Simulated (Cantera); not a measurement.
What does this Cantera script print?

```python
import numpy as np
import cantera as ct

gas_names = """
    C CCL CCL2 CCL3 CCL4 C2 C2CL2 C2CL4 C2CL6 C3 C4 C5 CL CL2 Si SiC SiC2 SiCL SiCL2 SiCL3 SiCL4 Si2
    Si2C Si3
""".split()
cond_names = """
    C(gr) Si(cr) Si(L) SiC(b)
""".split()


def load(file, names, dense=False):
    # The tables refer to 1 bar. Condensed volumes are neglected.
    table = {s.name: s for s in ct.Species.list_from_file(file)}
    out = []
    for n in names:
        d = dict(table[n].input_data)
        d["thermo"] = dict(d["thermo"], **{"reference-pressure": 1e5})
        if dense:
            d["equation-of-state"] = {"model": "constant-volume", "density": "1e6 g/cm^3"}
        out.append(ct.Species.from_dict(d))
    return out


gas = ct.Solution(thermo="ideal-gas", species=load("nasa_gas.yaml", gas_names))
cond = {s.name: ct.Solution(thermo="fixed-stoichiometry", species=[s], name=s.name)
        for s in load("nasa_condensed.yaml", cond_names, dense=True)}
atoms = {
    'CCl4': {'C': 1, 'CL': 4},
    'Si': {'Si': 1},
}
top_T = {'C(gr)': 4500, 'SiC(b)': 3050}  # K; cautious upper limits of use, not melting points


def equilibrate(T, P, feed):
    n = {}
    for name, mol in feed.items():
        for a, k in atoms[name].items():
            n[a] = n.get(a, 0.0) + k * mol
    gas.TPX = T, P, n
    mass = sum(n.values()) * gas.mean_molecular_weight
    gas.equilibrate("TP")
    valid = [c for c in cond.values() if c.min_temp <= T <= top_T.get(c.name, c.max_temp)]
    mix = ct.Mixture([(gas, mass / gas.mean_molecular_weight)] + [(c, 0.0) for c in valid])
    mix.T, mix.P = T, P
    mix.equilibrate("TP", solver="vcs", rtol=1e-11, max_steps=5000)
    return mix


results = []
T = 2850  # K
P = 1000  # Pa
for m in [0.011, 0.021, 0.03, 0.039, 0.049, 0.058, 0.067, 0.077, 0.086, 0.095, 0.1, 0.11, 0.12]:
    feed = {'CCl4': 1, 'Si': m}  # mol
    mix = equilibrate(T, P, feed)
    results.append((T, P, feed, dict(zip(mix.species_names, mix.species_moles))))

top = {s: max(r[3][s] / sum(r[3][g] for g in gas_names) for r in results) for s in gas_names}
cols = sorted((s for s in top if top[s] > 1e-06), key=lambda s: -top[s])[:6]
seen = [c for c in cond_names if any(r[3].get(c, 0) > 1e-12 for r in results)]
print("log10 of partial pressures in bar; condensed amounts in mol")
print(f"{'n(Si)':>10s}" + "".join(f"{s[:9]:>10s}" for s in cols + seen))
for T, P, feed, n in results:
    ng = sum(n[g] for g in gas_names)
    print(f"{feed['Si']:10.4g}" + "".join(f"{np.log10(max(n[s] / ng * P / 1e5, 1e-99)):10.3f}" for s in cols)
          + "".join(f"{n.get(c, 0):10.4g}" for c in seen))
```

Result:

```
log10 of partial pressures in bar; condensed amounts in mol
     n(Si)        CL        Si      SiC2     SiCL2        C3      SiCL     C(gr)
     0.011    -2.005    -4.945    -5.152    -5.219    -4.238    -5.557    0.9135
     0.021    -2.006    -4.664    -4.871    -4.941    -4.238    -5.277    0.9083
      0.03    -2.007    -4.509    -4.716    -4.788    -4.238    -5.123    0.9035
     0.039    -2.008    -4.395    -4.602    -4.676    -4.238    -5.010    0.8987
     0.049    -2.009    -4.296    -4.503    -4.579    -4.238    -4.912    0.8934
     0.058    -2.010    -4.223    -4.430    -4.507    -4.238    -4.840    0.8886
     0.067    -2.011    -4.160    -4.367    -4.447    -4.238    -4.778    0.8837
     0.077    -2.012    -4.100    -4.307    -4.388    -4.238    -4.719    0.8784
     0.086    -2.013    -4.052    -4.259    -4.342    -4.238    -4.672    0.8735
     0.095    -2.014    -4.008    -4.215    -4.301    -4.238    -4.630    0.8687
       0.1    -2.014    -3.986    -4.193    -4.280    -4.238    -4.608     0.866
      0.11    -2.015    -3.945    -4.152    -4.241    -4.238    -4.568    0.8605
      0.12    -2.016    -3.907    -4.114    -4.205    -4.238    -4.531    0.8551
```

Cantera equilibrium calculation (NASA polynomials, part measured and part estimated; ideal gas, pure solids and liquids). The tables' values for SiCl, CCl, SiCl3 are old estimates; treat these amounts as uncertain.
